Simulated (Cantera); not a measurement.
Predominance diagram of Fe at 1077 °C against the partial pressures of O2 and S2 (log10, bar). Cantera with NASA thermochemical tables; ideal gases at 1 bar, condensed phases pure. Candidates: Fe(γ), FeO(s), FeS(s), Fe2O3(s), Fe3O4(s). Only these pure phases compete in this equilibrium. FeO, FeS: taken at fixed stoichiometry.

### Question
Which phase is stable at these pairs, and which metal-bearing vapour leads over it? (-13.8, -8.5); (-6.9, -9.3); (-22.4, -2.5); (-8.6, -3.4); (-15.5, -4.2); (-17.2, -1.7); (-27.6, -1.7)

### Answer
| log p(O2) | log p(S2) | phase | chief vapour | log p (bar) |
|---|---|---|---|---|
| -13.8 | -8.5 | FeO(s) | Fe | -8.6 |
| -6.9 | -9.3 | Fe3O4(s) | FeO | -12.1 |
| -22.4 | -2.5 | FeS(s) | Fe | -10.1 |
| -8.6 | -3.4 | Fe3O4(s) | Fe | -11.5 |
| -15.5 | -4.2 | FeS(s) | Fe | -9.2 |
| -17.2 | -1.7 | FeS(s) | Fe | -10.5 |
| -27.6 | -1.7 | FeS(s) | Fe | -10.5 |
